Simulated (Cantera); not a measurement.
A Cantera script and what it prints.

```python
import numpy as np
import cantera as ct

gas_names = """
    C CN CO CO2 C2 CCN CNC C2N2 C2O C3 C3O2 C4 C4N2 C5 N NCO NO NO2 NO3 N2 N2O O O2 O3 Si SiC SiC2 SiN
    SiO SiO2 Si2 Si2C Si2N Si3
""".split()
cond_names = """
    C(gr) Si(cr) Si(L) SiC(b) SiO2(Lqz) SiO2(hqz) SiO2(L) Si2N2O(s) Si3N4(a)
""".split()


def load(file, names, dense=False):
    # The tables refer to 1 bar. Condensed volumes are neglected.
    table = {s.name: s for s in ct.Species.list_from_file(file)}
    out = []
    for n in names:
        d = dict(table[n].input_data)
        d["thermo"] = dict(d["thermo"], **{"reference-pressure": 1e5})
        if dense:
            d["equation-of-state"] = {"model": "constant-volume", "density": "1e6 g/cm^3"}
        out.append(ct.Species.from_dict(d))
    return out


gas = ct.Solution(thermo="ideal-gas", species=load("nasa_gas.yaml", gas_names))
cond = {s.name: ct.Solution(thermo="fixed-stoichiometry", species=[s], name=s.name)
        for s in load("nasa_condensed.yaml", cond_names, dense=True)}
atoms = {
    'Si3N4': {'Si': 3, 'N': 4},
    'CO2': {'C': 1, 'O': 2},
    'N2': {'N': 2},
}
top_T = {'C(gr)': 4500, 'SiC(b)': 3050, 'Si2N2O(s)': 2100, 'Si3N4(a)': 2400}  # K; cautious upper limits of use, not melting points


def equilibrate(T, P, feed):
    n = {}
    for name, mol in feed.items():
        for a, k in atoms[name].items():
            n[a] = n.get(a, 0.0) + k * mol
    gas.TPX = T, P, n
    mass = sum(n.values()) * gas.mean_molecular_weight
    gas.equilibrate("TP")
    valid = [c for c in cond.values() if c.min_temp <= T <= top_T.get(c.name, c.max_temp)]
    mix = ct.Mixture([(gas, mass / gas.mean_molecular_weight)] + [(c, 0.0) for c in valid])
    mix.T, mix.P = T, P
    mix.equilibrate("TP", solver="vcs", rtol=1e-11, max_steps=5000)
    return mix


results = []
P = 100  # Pa
for T in [1600, 1650, 1700, 1750, 1800, 1850, 1900, 1950, 2000, 2050, 2100, 2150]:
    for m in [0.42, 0.62, 0.83, 1, 1.2, 1.4, 1.6, 1.9, 2.1, 2.3, 2.5, 2.7, 2.9]:
        feed = {'Si3N4': 1, 'CO2': m, 'N2': 220}  # mol
        mix = equilibrate(T, P, feed)
        results.append((T, P, feed, dict(zip(mix.species_names, mix.species_moles))))

for T, P, feed, n in results:
    print(f"{T:7g} {feed['CO2']:10.4g}  " + (" + ".join(c for c in cond_names if n.get(c, 0) > 1e-12) or "gas only"))
```

It prints:

```
   1600       0.42  SiC(b) + Si3N4(a)
   1600       0.62  SiC(b) + Si3N4(a)
   1600       0.83  SiC(b) + Si2N2O(s) + Si3N4(a)
   1600          1  SiC(b) + Si2N2O(s)
   1600        1.2  SiC(b) + Si2N2O(s)
   1600        1.4  SiC(b) + Si2N2O(s)
   1600        1.6  SiC(b) + Si2N2O(s)
   1600        1.9  SiC(b) + Si2N2O(s)
   1600        2.1  SiC(b) + Si2N2O(s)
   1600        2.3  SiC(b) + Si2N2O(s)
   1600        2.5  SiC(b) + Si2N2O(s)
   1600        2.7  SiC(b) + Si2N2O(s)
   1600        2.9  SiC(b)
   1650       0.42  SiC(b) + Si3N4(a)
   1650       0.62  SiC(b) + Si3N4(a)
   1650       0.83  SiC(b) + Si3N4(a)
   1650          1  SiC(b) + Si3N4(a)
   1650        1.2  SiC(b)
   1650        1.4  SiC(b)
   1650        1.6  SiC(b)
   1650        1.9  SiC(b)
   1650        2.1  SiC(b)
   1650        2.3  SiC(b)
   1650        2.5  SiC(b)
   1650        2.7  SiC(b)
   1650        2.9  SiC(b)
   1700       0.42  Si(L) + SiC(b)
   1700       0.62  Si(L) + SiC(b)
   1700       0.83  Si(L) + SiC(b)
   1700          1  Si(L) + SiC(b)
   1700        1.2  SiC(b)
   1700        1.4  SiC(b)
   1700        1.6  SiC(b)
   1700        1.9  SiC(b)
   1700        2.1  SiC(b)
   1700        2.3  SiC(b)
   1700        2.5  SiC(b)
   1700        2.7  SiC(b)
   1700        2.9  SiC(b)
   1750       0.42  Si(L) + SiC(b)
   1750       0.62  Si(L) + SiC(b)
   1750       0.83  Si(L) + SiC(b)
   1750          1  SiC(b)
   1750        1.2  SiC(b)
   1750        1.4  SiC(b)
   1750        1.6  SiC(b)
   1750        1.9  SiC(b)
   1750        2.1  SiC(b)
   1750        2.3  SiC(b)
   1750        2.5  SiC(b)
   1750        2.7  SiC(b)
   1750        2.9  SiC(b)
   1800       0.42  Si(L) + SiC(b)
   1800       0.62  Si(L) + SiC(b)
   1800       0.83  Si(L) + SiC(b)
   1800          1  SiC(b)
   1800        1.2  SiC(b)
   1800        1.4  SiC(b)
   1800        1.6  SiC(b)
   1800        1.9  SiC(b)
   1800        2.1  SiC(b)
   1800        2.3  SiC(b)
   1800        2.5  SiC(b)
   1800        2.7  SiC(b)
   1800        2.9  gas only
   1850       0.42  Si(L) + SiC(b)
   1850       0.62  SiC(b)
   1850       0.83  SiC(b)
   1850          1  SiC(b)
   1850        1.2  SiC(b)
   1850        1.4  SiC(b)
   1850        1.6  SiC(b)
   1850        1.9  SiC(b)
   1850        2.1  SiC(b)
   1850        2.3  SiC(b)
   1850        2.5  gas only
   1850        2.7  gas only
   1850        2.9  gas only
   1900       0.42  SiC(b)
   1900       0.62  SiC(b)
   1900       0.83  SiC(b)
   1900          1  SiC(b)
   1900        1.2  SiC(b)
   1900        1.4  SiC(b)
   1900        1.6  SiC(b)
   1900        1.9  gas only
   1900        2.1  gas only
   1900        2.3  gas only
   1900        2.5  gas only
   1900        2.7  gas only
   1900        2.9  gas only
   1950       0.42  gas only
   1950       0.62  gas only
   1950       0.83  gas only
   1950          1  gas only
   1950        1.2  gas only
   1950        1.4  gas only
   1950        1.6  gas only
   1950        1.9  gas only
   1950        2.1  gas only
   1950        2.3  gas only
   1950        2.5  gas only
   1950        2.7  gas only
   1950        2.9  gas only
   2000       0.42  gas only
   2000       0.62  gas only
   2000       0.83  gas only
   2000          1  gas only
   2000        1.2  gas only
   2000        1.4  gas only
   2000        1.6  gas only
   2000        1.9  gas only
   2000        2.1  gas only
   2000        2.3  gas only
   2000        2.5  gas only
   2000        2.7  gas only
   2000        2.9  gas only
   2050       0.42  gas only
   2050       0.62  gas only
   2050       0.83  gas only
   2050          1  gas only
   2050        1.2  gas only
   2050        1.4  gas only
   2050        1.6  gas only
   2050        1.9  gas only
   2050        2.1  gas only
   2050        2.3  gas only
   2050        2.5  gas only
   2050        2.7  gas only
   2050        2.9  gas only
   2100       0.42  gas only
   2100       0.62  gas only
   2100       0.83  gas only
   2100          1  gas only
   2100        1.2  gas only
   2100        1.4  gas only
   2100        1.6  gas only
   2100        1.9  gas only
   2100        2.1  gas only
   2100        2.3  gas only
   2100        2.5  gas only
   2100        2.7  gas only
   2100        2.9  gas only
   2150       0.42  gas only
   2150       0.62  gas only
   2150       0.83  gas only
   2150          1  gas only
   2150        1.2  gas only
   2150        1.4  gas only
   2150        1.6  gas only
   2150        1.9  gas only
   2150        2.1  gas only
   2150        2.3  gas only
   2150        2.5  gas only
   2150        2.7  gas only
   2150        2.9  gas only
```

Method: chemical equilibrium by Gibbs-energy minimisation in Cantera with the NASA 1993 tables (ideal gas, pure condensed phases). Mutual solubility and eutectic melting of coexisting phases are not modelled.
